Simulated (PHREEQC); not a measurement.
Part of a PHREEQC output (ion-association model, phreeqc.dat) (species under 1e-09 mol/kgw left out):

```
Initial solution 1.

-----------------------------Solution composition------------------------------

	Elements           Molality       Moles

	C(4)              7.500e-05   7.500e-05
	N(5)              3.600e-03   3.600e-03
	Na                7.350e-04   7.350e-04
	Pb                1.800e-03   1.800e-03
	S(6)              3.300e-04   3.300e-04

----------------------------Description of solution----------------------------

                                       pH  =   5.985      Charge balance
                                       pe  =   4.000
    Specific Conductance (µS/cm,  20°C)  = 451
                        Density (g/cm³)  =   0.99877
                               Volume (L)  =   1.00188
                        Activity of water  =   1.000
                 Ionic strength (mol/kgw)  =   5.815e-03
                       Mass of water (kg)  =   1.000e+00
                 Total alkalinity (eq/kg)  =   7.500e-05
                       Total CO2 (mol/kg)  =   7.500e-05
                       Temperature (°C)  =  20.00
                  Electrical balance (eq)  =  -1.843e-18
 Percent error, 100*(Cat-|An|)/(Cat+|An|)  =  -0.00
                               Iterations  =  10
                                  Total H  = 1.110125e+02
                                  Total O  = 5.551855e+01

----------------------------Distribution of species----------------------------

                                               Log       Log       Log    mole V
   Species          Molality    Activity  Molality  Activity     Gamma  cm³/mol

   H+              1.113e-06   1.035e-06    -5.953    -5.985    -0.031      0.00
   OH-             7.173e-09   6.611e-09    -8.144    -8.180    -0.035     -4.28
   H2O             5.551e+01   9.999e-01     1.744    -0.000     0.000     18.05
C(4)          7.500e-05
   CO2             3.478e-05   3.483e-05    -4.459    -4.458     0.001     34.19
   HCO3-           1.510e-05   1.396e-05    -4.821    -4.855    -0.034     24.33
   PbHCO3+         1.380e-05   1.273e-05    -4.860    -4.895    -0.035     (0)
   PbCO3           1.131e-05   1.133e-05    -4.946    -4.946     0.001     (0)
   NaHCO3          5.474e-09   5.481e-09    -8.262    -8.261     0.001      1.80
N(5)          3.600e-03
   NO3-            3.540e-03   3.259e-03    -2.451    -2.487    -0.036     29.02
   PbNO3+          5.998e-05   5.534e-05    -4.222    -4.257    -0.035     (0)
Na            7.350e-04
   Na+             7.344e-04   6.783e-04    -3.134    -3.169    -0.035     -1.70
   NaSO4-          5.810e-07   5.372e-07    -6.236    -6.270    -0.034     14.24
   NaHCO3          5.474e-09   5.481e-09    -8.262    -8.261     0.001      1.80
Pb            1.800e-03
   Pb+2            1.584e-03   1.148e-03    -2.800    -2.940    -0.140    -15.36
   PbSO4           1.052e-04   1.054e-04    -3.978    -3.977     0.001     (0)
   PbNO3+          5.998e-05   5.534e-05    -4.222    -4.257    -0.035     (0)
   PbOH+           2.343e-05   2.161e-05    -4.630    -4.665    -0.035     (0)
   PbHCO3+         1.380e-05   1.273e-05    -4.860    -4.895    -0.035     (0)
   PbCO3           1.131e-05   1.133e-05    -4.946    -4.946     0.001     (0)
   Pb2OH+3         1.146e-06   5.555e-07    -5.941    -6.255    -0.315     (0)
   Pb(SO4)2-2      1.245e-07   9.024e-08    -6.905    -7.045    -0.140     (0)
   Pb(OH)2         8.110e-09   8.121e-09    -8.091    -8.090     0.001     (0)
   Pb3(OH)4+2      1.116e-09   8.087e-10    -8.952    -9.092    -0.140     (0)
S(6)          3.300e-04
   SO4-2           2.239e-04   1.632e-04    -3.650    -3.787    -0.137     13.96
   PbSO4           1.052e-04   1.054e-04    -3.978    -3.977     0.001     (0)
   NaSO4-          5.810e-07   5.372e-07    -6.236    -6.270    -0.034     14.24
   Pb(SO4)2-2      1.245e-07   9.024e-08    -6.905    -7.045    -0.140     (0)
   HSO4-           1.600e-08   1.477e-08    -7.796    -7.831    -0.035     39.95

------------------------------Saturation indices-------------------------------

  Phase               SI** log IAP   log K(293 K,   1 atm)

  Anglesite         1.09     -6.73   -7.82  PbSO4
  Cerussite         1.00    -12.19  -13.19  PbCO3
  CO2(g)           -3.05     -4.46   -1.41  CO2
  H2(g)           -20.01    -23.10   -3.09  H2
  H2O(g)           -1.63     -0.00    1.63  H2O
  O2(g)           -44.97    -47.83   -2.85  O2
  Pb(OH)2           0.70      9.03    8.32  Pb(OH)2

**For a gas, SI = log10(fugacity). Fugacity = pressure * phi / 1 atm.
  For ideal gases, phi = 1.
```

**Question.** What share of the C does its main species hold, and what mean charge does dissolved C carry?

**Answer.** CO2 holds 46 % of the C; over all its species the charge per C is -0.02.

No solid was allowed to form. Saturation is exceeded, for instance for Cerussite, Anglesite; the values hold only as long as no solid forms. Rows of some solids may be left out of the saturation table. The pe isn't typed and stays at its default of 4, so the indices of metals, sulfur and redox gases mean little.
